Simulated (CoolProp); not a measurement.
The fluid at 298.15 K and 0.303 MPa (gas) is heated at constant pressure to 378.7 K. The same conditions are run with several fluids, on thermodynamics alone (safety and materials aside).

The numbers come from the reference Helmholtz-energy equation of state of each fluid (C2F6 (R116): Lemmon 2006; nitrogen: Span 2000; dry air: Lemmon 2000; R1123: Akasaka 2020; nitrous oxide: Lemmon 2006) in CoolProp. Blends and air are pseudo-pure fits.

| fluid | heat (kJ/kg) | final density (kg/m³) |
|---|---|---|
| C2F6 (R116) | 67.7 | 13.5 |
| nitrogen | 84.1 | 2.69 |
| dry air | 81.4 | 2.79 |
| R1123 | 74.5 | 8.01 |
| nitrous oxide | 74.8 | 4.27 |
